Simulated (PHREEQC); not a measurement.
Part of a PHREEQC output (ion-association model, phreeqc.dat) (species under 1e-09 mol/kgw left out):

```
Initial solution 1.

-----------------------------Solution composition------------------------------

	Elements           Molality       Moles

	C(4)              1.100e-02   1.100e-02
	F                 1.160e-02   1.160e-02
	K                 1.100e-02   1.100e-02
	N(-3)             7.680e-02   7.680e-02
	S(-2)             7.100e-02   7.100e-02

----------------------------Description of solution----------------------------

                                       pH  =   7.843      Charge balance
                                       pe  =   4.000
    Specific Conductance (µS/cm,  20°C)  = 8744
                        Density (g/cm³)  =   0.99993
                               Volume (L)  =   1.00513
                        Activity of water  =   0.997
                 Ionic strength (mol/kgw)  =   8.631e-02
                       Mass of water (kg)  =   1.000e+00
                 Total alkalinity (eq/kg)  =   7.620e-02
                       Total CO2 (mol/kg)  =   1.100e-02
                       Temperature (°C)  =  20.00
                  Electrical balance (eq)  =   1.559e-13
 Percent error, 100*(Cat-|An|)/(Cat+|An|)  =   0.00
                               Iterations  =   5
                                  Total H  = 1.114069e+02
                                  Total O  = 5.553893e+01

----------------------------Distribution of species----------------------------

                                               Log       Log       Log    mole V
   Species          Molality    Activity  Molality  Activity     Gamma  cm³/mol

   OH-             6.138e-07   4.752e-07    -6.212    -6.323    -0.111     -4.00
   H+              1.725e-08   1.436e-08    -7.763    -7.843    -0.080      0.00
   H2O             5.551e+01   9.969e-01     1.744    -0.001     0.000     18.05
C(4)          1.100e-02
   HCO3-           1.065e-02   8.503e-03    -1.973    -2.070    -0.098     24.72
   CO2             2.893e-04   2.951e-04    -3.539    -3.530     0.009     34.19
   CO3-2           6.135e-05   2.493e-05    -4.212    -4.603    -0.391     -4.73
   (CO2)2          1.322e-09   1.349e-09    -8.879    -8.870     0.009     68.37
F             1.160e-02
   F-              1.160e-02   8.981e-03    -1.936    -2.047    -0.111     -1.15
   HF              1.735e-07   1.770e-07    -6.761    -6.752     0.009     12.26
   HF2-            7.391e-09   5.847e-09    -8.131    -8.233    -0.102     22.05
K             1.100e-02
   K+              1.100e-02   8.542e-03    -1.959    -2.068    -0.110      9.05
N(-3)         7.680e-02
   NH4+            7.525e-02   5.711e-02    -1.123    -1.243    -0.120     17.99
   NH3             1.551e-03   1.582e-03    -2.809    -2.801     0.009     24.19
S(-2)         7.100e-02
   HS-             6.388e-02   4.945e-02    -1.195    -1.306    -0.111     20.58
   H2S             7.124e-03   7.267e-03    -2.147    -2.139     0.009     37.14
   S-2             7.395e-07   2.936e-07    -6.131    -6.532    -0.401     (0)

------------------------------Saturation indices-------------------------------

  Phase               SI** log IAP   log K(293 K,   1 atm)

  CO2(g)           -2.12     -3.53   -1.41  CO2
  H2(g)           -23.73    -26.81   -3.09  H2
  H2O(g)           -1.63     -0.00    1.63  H2O
  H2S(g)           -1.14     -9.15   -8.00  H2S
  NH3(g)           -4.70     -2.80    1.90  NH3
  O2(g)           -37.54    -40.40   -2.85  O2
  Sulfur           16.55     21.55    5.00  S

**For a gas, SI = log10(fugacity). Fugacity = pressure * phi / 1 atm.
  For ideal gases, phi = 1.
```

**Question.** What share of the S does its main species hold, and what mean charge does dissolved S carry?

**Answer.** HS- holds 90 % of the S; over all its species the charge per S is -0.90.

This is a speciation only: nothing precipitates in the calculation. Species that the database lacks are ignored. Carbamate, which ammonia and carbonate form, is missing from the database. Rows of some solids may be left out of the saturation table. The pe isn't typed and stays at its default of 4, so the indices of metals, sulfur and redox gases mean little.
